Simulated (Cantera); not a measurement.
Standard-state values (1 bar) from the NASA 1993 polynomials, evaluated with Cantera. Values are per mole of reaction as written; species without (g) are pure solids or liquids, kept so even where they would boil at 1 bar. TiO: taken at fixed stoichiometry.

Question: Between 300 and 1750 K, where is each reaction favourable under standard conditions?
- 3 N(g) + Ti4O7 ⇌ 4 TiO + 3 NO(g)
- TiO(g) + Ti3O5 ⇌ 2 Ti2O3

Answer: 
- 3 N(g) + Ti4O7 ⇌ 4 TiO + 3 NO(g): ΔG° is 56 kJ at 300 K and -68 kJ at 1750 K; it changes sign between 300 and 950 K. ΔH° is 87 kJ and ΔS° 88 J/K at 1750 K.
- TiO(g) + Ti3O5 ⇌ 2 Ti2O3: ΔG° is -575 kJ at 300 K and -298 kJ at 1750 K; it stays negative (K > 1). ΔH° is -594 kJ and ΔS° -170 J/K at 1750 K.
